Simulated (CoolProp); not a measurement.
A single-stage vapour-compression cycle with the fluid: evaporating at 231.15 K (dew point), condensing at 284.15 K (bubble point), superheat 5 K, subcooling 8 K, compressor efficiency 0.9, no pressure losses. The same conditions are run with several fluids, on thermodynamics alone (safety and materials aside).

Model: reference Helmholtz-energy equation of state of each fluid (R1234ze(E): Thol 2016; n-perfluorobutane: Gao 2022; R236FA: Pan 2012; R227EA: Lemmon 2016; R115: Lemmon 2016; chlorine: Thol 2021), in CoolProp.

```
fluid              cooling COP  pressure ratio  discharge temperature (K)  refrigerating effect (kJ/kg)  volumetric capacity (kJ/m³)
-----------------  -----------  --------------  -------------------------  ----------------------------  ---------------------------
R1234ze(E)                 ___            9.67                      298.4                           154                          301
n-perfluorobutane         2.92            11.6                      284.1                           ___                          ___
R236FA                    3.30            12.8                      291.5                           130                          ___
R227EA                    3.18             ___                      284.1                          97.3                          247
R115                      3.13            6.88                      286.8                          85.6                          624
chlorine                  3.21            7.42                      402.5                           251                          648
```

Question: Fill in the missing entries.

Answer: 
- R1234ze(E), cooling COP: 3.33
- n-perfluorobutane, refrigerating effect (kJ/kg): 65.2
- n-perfluorobutane, volumetric capacity (kJ/m³): 114
- R236FA, volumetric capacity (kJ/m³): 131
- R227EA, pressure ratio: 10.1

The compression ends wet for: n-perfluorobutane; R227EA.
